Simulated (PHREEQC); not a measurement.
PHREEQC input (ion-association model, phreeqc.dat):

```
SOLUTION 1
  temp 25
  units mol/kgw
  pH 7 charge
  Cl 0.0951
  N(-3) 0.0211
  Na 0.092
END
```

Output:

```
Initial solution 1.

-----------------------------Solution composition------------------------------

	Elements           Molality       Moles

	Cl                9.510e-02   9.510e-02
	N(-3)             2.110e-02   2.110e-02
	Na                9.200e-02   9.200e-02

----------------------------Description of solution----------------------------

                                       pH  =  10.116      Charge balance
                                       pe  =   4.000
    Specific Conductance (µS/cm,  25°C)  = 10139
                        Density (g/cm³)  =   1.00075
                               Volume (L)  =   1.00510
                        Activity of water  =   0.996
                 Ionic strength (mol/kgw)  =   9.527e-02
                       Mass of water (kg)  =   1.000e+00
                 Total alkalinity (eq/kg)  =   1.800e-02
                       Temperature (°C)  =  25.00
                  Electrical balance (eq)  =   3.243e-13
 Percent error, 100*(Cat-|An|)/(Cat+|An|)  =   0.00
                               Iterations  =   7
                                  Total H  = 1.110792e+02
                                  Total O  = 5.550639e+01

----------------------------Distribution of species----------------------------

                                               Log       Log       Log    mole V
   Species          Molality    Activity  Molality  Activity     Gamma  cm³/mol

   OH-             1.720e-04   1.316e-04    -3.764    -3.881    -0.116     -3.74
   H+              9.262e-11   7.663e-11   -10.033   -10.116    -0.082      0.00
   H2O             5.551e+01   9.965e-01     1.744    -0.002     0.000     18.07
Cl            9.510e-02
   Cl-             9.510e-02   7.324e-02    -1.022    -1.135    -0.113     18.33
H(0)          8.133e-32
   H2              4.066e-32   4.157e-32   -31.391   -31.381     0.010     28.61
N(-3)         2.110e-02
   NH3             1.783e-02   1.822e-02    -1.749    -1.739     0.010     24.42
   NH4+            3.272e-03   2.450e-03    -2.485    -2.611    -0.126     18.17
Na            9.200e-02
   Na+             9.200e-02   7.248e-02    -1.036    -1.140    -0.104     -1.10
   NaOH            9.334e-16   9.541e-16   -15.030   -15.020     0.010     (0)
O(0)          4.687e-30
   O2              2.344e-30   2.396e-30   -29.630   -29.621     0.010     30.40

------------------------------Saturation indices-------------------------------

  Phase               SI** log IAP   log K(298 K,   1 atm)

  H2(g)           -28.28    -31.38   -3.10  H2
  H2O(g)           -1.50     -0.00    1.50  H2O
  Halite           -3.85     -2.28    1.57  NaCl
  NH3(g)           -3.54     -1.74    1.80  NH3
  O2(g)           -26.73    -29.62   -2.89  O2

**For a gas, SI = log10(fugacity). Fugacity = pressure * phi / 1 atm.
  For ideal gases, phi = 1.
```

This is a speciation only: nothing precipitates in the calculation. Rows of some solids may be left out of the saturation table. The pe isn't typed and stays at its default of 4, so the indices of metals, sulfur and redox gases mean little.
